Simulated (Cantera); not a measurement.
A perfectly stirred reactor is fed with 6.67 % C2H4, 16.7 % O2, 76.7 % N2, at 1.30 bar; it is adiabatic with a 425 K inlet, and is followed from long to short residence time, starting on the burning branch (τ in s: 0.028, 0.013, 0.0063, 0.003, 0.0014, 0.00066, 0.00031, 0.00015, 7e-05, 3.3e-05).

Model: GRI-Mech 3.0 (53 species, 325 reactions), integrated in Cantera. GRI-Mech 3.0 was tuned for natural gas; its chemistry of ethylene as a main component is partial and can be far from experiment.

x: mole fraction; the columns are a selection and need not sum to one.

```
τ (s)    T (K)    x C2H4      x O2  x C2H2    x C2H6    x NO2    x H2      x NO
-------  -----  --------  --------  ------  --------  -------  ------  --------
0.028     2213   3.77e-6  0.000994     ___  9.97e-12  2.40e-8  0.0145  0.000502
0.013     2194   6.37e-6   0.00157     ___  1.90e-11  2.61e-8  0.0148  0.000501
0.0063    2170   1.05e-5   0.00237     ___  3.55e-11  2.67e-8  0.0153  0.000476
0.0030    2138   1.77e-5   0.00346     ___  7.10e-11  2.55e-8  0.0159  0.000426
0.0014    2099   3.12e-5   0.00487     ___  1.58e-10  2.27e-8  0.0167  0.000354
0.00066   2055   5.70e-5   0.00655     ___  3.94e-10  1.89e-8  0.0175  0.000279
0.00031   2007  0.000110   0.00865     ___   1.16e-9  1.51e-8  0.0182  0.000209
0.00015   1956  0.000226    0.0115     ___   4.08e-9  1.17e-8  0.0188  0.000150
7.0e-5    1885  0.000560    0.0172     ___   2.46e-8  8.37e-9  0.0193   9.14e-5
3.3e-5     425    0.0667     0.167  <1e-12    <1e-12   <1e-12  <1e-12    <1e-12
```

Complete the blanks.


- 0.028, x C2H2: 1.56e-5
- 0.013, x C2H2: 2.04e-5
- 0.0063, x C2H2: 2.66e-5
- 0.0030, x C2H2: 3.60e-5
- 0.0014, x C2H2: 5.16e-5
- 0.00066, x C2H2: 7.87e-5
- 0.00031, x C2H2: 0.000130
- 0.00015, x C2H2: 0.000232
- 7.0e-5, x C2H2: 0.000486
